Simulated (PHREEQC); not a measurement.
**Metal-bearing waste water: speciation**

A solution holds 0.0064 mol FeCl3, 0.039 mol H3AsO4 and 0.25 mol NaH2PO4 per kg of water, at 25 °C. Closed to the air; pH follows from the charge balance.

The numbers come from PHREEQC with the ion-association model, wateq4f.dat.

Task: Give the saturation index SI = log(IAP/K) of Goethite (FeOOH), Fe(OH)3(a) (Fe(OH)3), Strengite (FePO4:2H2O), Halite (NaCl), before anything precipitates. Which could form?

Result: Goethite +2.15; Fe(OH)3(a) -3.74; Strengite +4.35; Halite -4.20. Supersaturated: Goethite, Strengite. (pH 2.84.)

The database's scorodite may be far more soluble than the real mineral, and it has no iron arsenate complexes; the constant wasn't checked at its source. H3PO4, which wateq4f.dat lacks, is added to it with the constant of phreeqc.dat.
